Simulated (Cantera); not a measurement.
Source: NASA polynomial tables (part measured, part estimated), evaluated in Cantera. Values are per mole of reaction as written; species without (g) are pure solids or liquids, kept so even where they would boil at 1 bar.

Fe₂O₃ + 3 H₂O(g) = 3 H₂O₂(g) + 2 Fe

```tsv
T (K)	ΔH° (kJ)	ΔS° (J/K)	ΔG° (kJ)	log10 K	condensed phases
498	…	…	…	…	Fe₂O₃(s), Fe(α)
698	…	…	…	…	Fe₂O₃(s), Fe(α)
898	1125.8	74.4	1058.9	-61.59	Fe₂O₃(s), Fe(α)
1098	1129.9	78.3	1043.9	-49.66	Fe₂O₃(s), Fe(α)
1298	1130.3	78.7	1028.2	-41.37	Fe₂O₃(s), Fe(γ)
1498	1129.3	78.0	1012.5	-35.30	Fe₂O₃(s), Fe(γ)
```

Fill in the missing entries.


- 498, ΔH° (kJ): 1136.3
- 498, ΔS° (J/K): 89.9
- 498, ΔG° (kJ): 1091.5
- 498, log10 K: -114.48
- 698, ΔH° (kJ): 1131.0
- 698, ΔS° (J/K): 81.1
- 698, ΔG° (kJ): 1074.4
- 698, log10 K: -80.40
